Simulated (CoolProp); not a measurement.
CF3OCH3 (HFE-143m) along the isotherm 323.2 K: Z from the reference equation and from simpler models built on Tc = 377.9 K, pc = 3.645 MPa, ω = 0.289; each cubic takes its own stable root.

The numbers come from the reference Helmholtz-energy equation of state, Akasaka 2012 in CoolProp.

| p (MPa) | phase | reference | van der Waals | Redlich-Kwong | Peng-Robinson |
|---|---|---|---|---|---|
| 0.72 | gas | 0.8580 | 0.9073 | 0.8852 | 0.8675 |
| 1.44 | liquid | 0.05342 | 0.7905 | 0.06983 | 0.05782 |
| 2.16 | liquid | 0.07958 | 0.1432 | 0.1028 | 0.08577 |
| 2.88 | liquid | 0.1054 | 0.1861 | 0.1350 | 0.1132 |
| 3.6 | liquid | 0.1310 | 0.2279 | 0.1663 | 0.1402 |
| 4.32 | liquid | 0.1563 | 0.2689 | 0.1971 | 0.1668 |
| 5.04 | liquid | 0.1814 | 0.3090 | … | 0.1930 |
| 5.76 | liquid | 0.2062 | 0.3486 | 0.2570 | 0.2189 |
| 6.48 | liquid | … | 0.3877 | 0.2864 | … |
| 7.2 | liquid | 0.2554 | 0.4263 | 0.3153 | 0.2699 |

Question: Fill in the missing entries.

Answer: 
- 5.04, Redlich-Kwong: 0.2273
- 6.48, reference: 0.2309
- 6.48, Peng-Robinson: 0.2445

At some of these states van der Waals gives the other phase, because its saturation line lies elsewhere.
